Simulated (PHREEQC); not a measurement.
A solution holds 12 mmol/kgw MgCl2 and 0.17 mmol/kgw H4SiO4, at 25 °C. Closed to the air; pH follows from the charge balance.

The numbers come from PHREEQC with the Pitzer model, pitzer.dat.

Each row changes one thing in this solution. This is a speciation only: nothing precipitates in the calculation.

| case | pH | H3SiO4- (mol/kgw) | MgOH+ (mol/kgw) | SI of SiO2(a) (SiO2) | SI of Brucite (Mg(OH)2) |
|---|---|---|---|---|---|
| as made | 6.67 | 1.45e-7 | 5.09e-8 | -1.11 | -5.98 |
| H4SiO4 replaced by K2SiO3 at the same molality | 9.99 | … | 0.000107 | … | +0.66 |
| H4SiO4 from 0.00017 to 0.0017 mol/kgw | 6.27 | 5.87e-7 | 2.06e-8 | -0.11 | -6.77 |
| H4SiO4 from 0.00017 to 0.000255 mol/kgw | 6.61 | 1.92e-7 | 4.49e-8 | -0.93 | -6.09 |
| diluted 100-fold with water | 6.99 | 2.49e-9 | 1.70e-9 | … | … |
| diluted 5-fold with water | 6.87 | 4.14e-8 | 2.13e-8 | -1.81 | -6.13 |

Question: Fill in the missing entries.

Answer: 
- H4SiO4 replaced by K2SiO3 at the same molality, H3SiO4- (mol/kgw): 0.000109
- H4SiO4 replaced by K2SiO3 at the same molality, SI of SiO2(a) (SiO2): -1.55
- diluted 100-fold with water, SI of SiO2(a) (SiO2): -3.11
- diluted 100-fold with water, SI of Brucite (Mg(OH)2): -7.09

Species that the database lacks are ignored. Some of these states are supersaturated (in Brucite, for instance).
